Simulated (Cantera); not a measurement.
What does this Cantera script print?

```python
import numpy as np
import cantera as ct

gas_names = """
    O2 N2
""".split()
cond_names = """
    B(b) BN(s) B2O3(L)
""".split()


# ... load() reads the species with a 1 bar reference pressure and builds the phases ...
species = {s.name: s for s in load("nasa_gas.yaml", gas_names) + load("nasa_condensed.yaml", cond_names)}
T = 1775
g = {n: (s.thermo.h(T) - T * s.thermo.s(T)) / (ct.gas_constant * T * np.log(10)) for n, s in species.items()}
valid = cond_names  # the entries whose range holds T


def stable(la, lb):
    # potentials (over RT ln 10) of the two non-metals from log10 p(O2) and log10 p(N2) in bar
    mu = {}
    mu["O"] = (g["O2"] + la) / 2
    mu["N"] = (g["N2"] + lb) / 2
    cost = {}
    for n in valid:
        c = species[n].composition
        cost[n] = (g[n] - sum(c.get(e, 0) * m for e, m in mu.items())) / c["B"]
    return min(cost, key=cost.get)


results = []
for lb in [1, 0.2, -0.6, -1.5, -2.3, -3.1, -3.9, -4.7, -5.5, -6.4, -7.2, -8]:
    row = [stable(la, lb) for la in [-17, -16.2, -15.4, -14.5, -13.7, -12.9, -12.1, -11.3, -10.5, -9.6, -8.8, -8, -7.2, -6.4, -5.5, -4.7, -3.9, -3.1, -2.3, -1.5, -0.6, 0.2, 1]]
    results.append(row)
    print(f"{lb:6.1f}  " + " ".join(f"{valid.index(n):x}" for n in row))
print("key: " + ", ".join(f"{i:x} {n}" for i, n in enumerate(valid)))
```

Result:

```
   1.0  1 1 1 1 1 1 2 2 2 2 2 2 2 2 2 2 2 2 2 2 2 2 2
   0.2  1 1 1 1 1 2 2 2 2 2 2 2 2 2 2 2 2 2 2 2 2 2 2
  -0.6  1 1 1 1 1 2 2 2 2 2 2 2 2 2 2 2 2 2 2 2 2 2 2
  -1.5  1 1 1 1 2 2 2 2 2 2 2 2 2 2 2 2 2 2 2 2 2 2 2
  -2.3  1 1 1 2 2 2 2 2 2 2 2 2 2 2 2 2 2 2 2 2 2 2 2
  -3.1  1 1 1 2 2 2 2 2 2 2 2 2 2 2 2 2 2 2 2 2 2 2 2
  -3.9  1 1 2 2 2 2 2 2 2 2 2 2 2 2 2 2 2 2 2 2 2 2 2
  -4.7  1 1 2 2 2 2 2 2 2 2 2 2 2 2 2 2 2 2 2 2 2 2 2
  -5.5  1 2 2 2 2 2 2 2 2 2 2 2 2 2 2 2 2 2 2 2 2 2 2
  -6.4  0 2 2 2 2 2 2 2 2 2 2 2 2 2 2 2 2 2 2 2 2 2 2
  -7.2  0 2 2 2 2 2 2 2 2 2 2 2 2 2 2 2 2 2 2 2 2 2 2
  -8.0  0 2 2 2 2 2 2 2 2 2 2 2 2 2 2 2 2 2 2 2 2 2 2
key: 0 B(b), 1 BN(s), 2 B2O3(L)
```

Standard-state values (1 bar) from the NASA 1993 polynomials, evaluated with Cantera.
